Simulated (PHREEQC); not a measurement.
PHREEQC input (ion-association model, phreeqc.dat):

```
SOLUTION 1
  temp 25
  units mmol/kgw
  pH 7 charge
  F 5.08
  Na 4.9
  Si 0.03
  N(-3) 0.5
  S(6) 0.22
END
```

Output:

```
Initial solution 1.

-----------------------------Solution composition------------------------------

	Elements           Molality       Moles

	F                 5.080e-03   5.080e-03
	N(-3)             5.000e-04   5.000e-04
	Na                4.900e-03   4.900e-03
	S(6)              2.200e-04   2.200e-04
	Si                3.000e-05   3.000e-05

----------------------------Description of solution----------------------------

                                       pH  =   4.828      Charge balance
                                       pe  =   4.000
    Specific Conductance (µS/cm,  25°C)  = 559
                        Density (g/cm³)  =   0.99728
                               Volume (L)  =   1.00297
                        Activity of water  =   1.000
                 Ionic strength (mol/kgw)  =   5.614e-03
                       Mass of water (kg)  =   1.000e+00
                 Total alkalinity (eq/kg)  =  -1.200e-04
                       Temperature (°C)  =  25.00
                  Electrical balance (eq)  =  -4.709e-17
 Percent error, 100*(Cat-|An|)/(Cat+|An|)  =  -0.00
                               Iterations  =   5
                                  Total H  = 1.110147e+02
                                  Total O  = 5.550722e+01

----------------------------Distribution of species----------------------------

                                               Log       Log       Log    mole V
   Species          Molality    Activity  Molality  Activity     Gamma  cm³/mol

   H+              1.596e-05   1.485e-05    -4.797    -4.828    -0.031      0.00
   OH-             7.391e-10   6.816e-10    -9.131    -9.166    -0.035     -4.06
   H2O             5.551e+01   9.998e-01     1.744    -0.000     0.000     18.07
F             5.080e-03
   F-              4.962e-03   4.576e-03    -2.304    -2.339    -0.035     -1.27
   HF              1.018e-04   1.019e-04    -3.992    -3.992     0.001     12.50
   NaF             1.187e-05   1.189e-05    -4.926    -4.925     0.001      7.26
   HF2-            1.938e-06   1.789e-06    -5.713    -5.747    -0.035     22.10
   SiF6-2          2.775e-08   2.029e-08    -7.557    -7.693    -0.136     42.73
H(0)          3.117e-21
   H2              1.559e-21   1.561e-21   -20.807   -20.807     0.001     28.61
N(-3)         5.000e-04
   NH4+            4.990e-04   4.593e-04    -3.302    -3.338    -0.036     18.00
   NH4SO4-         1.006e-06   9.290e-07    -5.997    -6.032    -0.035     37.67
   NH3             1.761e-08   1.763e-08    -7.754    -7.754     0.001     24.42
Na            4.900e-03
   Na+             4.884e-03   4.514e-03    -2.311    -2.345    -0.034     -1.42
   NaF             1.187e-05   1.189e-05    -4.926    -4.925     0.001      7.26
   NaSO4-          3.839e-06   3.552e-06    -5.416    -5.450    -0.034     14.11
   NaOH            3.072e-22   3.076e-22   -21.513   -21.512     0.001     (0)
O(0)          0.000e+00
   O2              0.000e+00   0.000e+00   -50.767   -50.767     0.001     30.40
S(6)          2.200e-04
   SO4-2           2.149e-04   1.570e-04    -3.668    -3.804    -0.136     14.68
   NaSO4-          3.839e-06   3.552e-06    -5.416    -5.450    -0.034     14.11
   NH4SO4-         1.006e-06   9.290e-07    -5.997    -6.032    -0.035     37.67
   HSO4-           2.455e-07   2.266e-07    -6.610    -6.645    -0.035     40.32
Si            3.000e-05
   H4SiO4          2.997e-05   3.001e-05    -4.523    -4.523     0.001     52.08
   SiF6-2          2.775e-08   2.029e-08    -7.557    -7.693    -0.136     42.73
   H3SiO4-         3.229e-10   2.980e-10    -9.491    -9.526    -0.035     28.01
   H2SiO4-2        1.863e-18   1.365e-18   -17.730   -17.865    -0.135     (0)

------------------------------Saturation indices-------------------------------

  Phase               SI** log IAP   log K(298 K,   1 atm)

  Chalcedony       -0.97     -4.52   -3.55  SiO2
  H2(g)           -17.71    -20.81   -3.10  H2
  H2O(g)           -1.50     -0.00    1.50  H2O
  NH3(g)           -9.55     -7.75    1.80  NH3
  O2(g)           -47.87    -50.77   -2.89  O2
  Quartz           -0.54     -4.52   -3.98  SiO2
  SiO2(a)          -1.81     -4.52   -2.71  SiO2

**For a gas, SI = log10(fugacity). Fugacity = pressure * phi / 1 atm.
  For ideal gases, phi = 1.
```

This is a speciation only: nothing precipitates in the calculation. SiF6-2 is the database's only silicon fluoride. Rows of some solids may be left out of the saturation table. The pe isn't typed and stays at its default of 4, so the indices of metals, sulfur and redox gases mean little.
